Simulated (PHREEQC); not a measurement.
**Brackish or sea water: speciation**

Model water analysis in mg/kgw, 25 °C, pH 6.93: Na 5010; K 402; Ca 38.4; Mg 558; Cl 9010; S(6) as SO4 1270; Alkalinity as HCO3 171.

Valence states are taken as typed.

The numbers come from PHREEQC with the Pitzer model, pitzer.dat.

Q: Give the saturation index SI = log(IAP/K) of Thenardite (Na2SO4), Kalicinite (KHCO3), Sylvite (KCl), Mirabilite (Na2SO4:10H2O), before anything precipitates. Which could form?

A: Thenardite -3.99; Kalicinite -5.24; Sylvite -3.81; Mirabilite -3.09. All of them are undersaturated. (pH 6.93.)

A positive SI says that a solid can form, not how fast.
